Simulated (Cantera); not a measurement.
Input: 1 mol CF₄, 0.25 mol F₂, 0.083 mol H₂, held at 2450 °C and 0.100 bar.

Cantera equilibrium calculation (NASA polynomials, part measured and part estimated; ideal gas, pure solids and liquids). Candidate condensed phases: C, C₆H₆, C₇H₈, C₈H₁₈; 95 gas species. Gases not in the tables: C₂F₆ and larger saturated fluorocarbons. The numbers say what is thermodynamically allowed, not how fast it happens.

Base state: F 0.642, CF₂ 0.251, HF 0.0510, CF₄ 0.0371, CF₃ 0.0107, CF 0.00883, C₂F₂ 1.33e-5, F₂ 1.28e-5 (mole fractions); condensed: gas only.

Q: What changes in the equilibrium state with this change: H₂ from 0.083 to 5.9 mol?

A: 
```tsv
species	before	after
HF	0.0510	0.519
H₂	3.08e-9	0.354
H	1.09e-5	0.117
F	0.642	0.000608
CF₄	0.0371	<1e-9
CF₃	0.0107	<1e-9
CF₂	0.251	1.00e-6
C₂H₂ (acetylene)	<1e-9	0.00907
C₂H	1.56e-9	0.000330
C₄H₂	<1e-9	9.65e-5
C₂H₂ (vinylidene)	<1e-9	1.41e-5
C₂F₂	1.33e-5	<1e-9
C(graphite), mol	0	0.829
```
